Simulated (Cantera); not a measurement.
Charge: 1 mol CHF3, 0.17 mol CH4, at 900 °C and 4.10 Pa.

These are equilibrium values from Cantera (NASA tables, ideal gas, pure condensed phases), not measurements of a reactor. Candidate condensed phases: C, C6H6, C7H8, C8H18; 95 gas species. Gases not in the tables: C2F6 and larger saturated fluorocarbons. Equilibrium is a limit: real reactors are often held back by kinetics, nucleation or transport.

Base state: HF 0.836, CF4 0.164 (mole fractions); condensed: C(graphite).

Task: What changes in the equilibrium state with this change: CH4 from 0.17 to 0.071 mol?

Result: 
| species | before | after |
|---|---|---|
| HF | 0.836 | 0.750 |
| CF4 | 0.164 | 0.250 |
| C(graphite), mol | 0.840 | 0.642 |
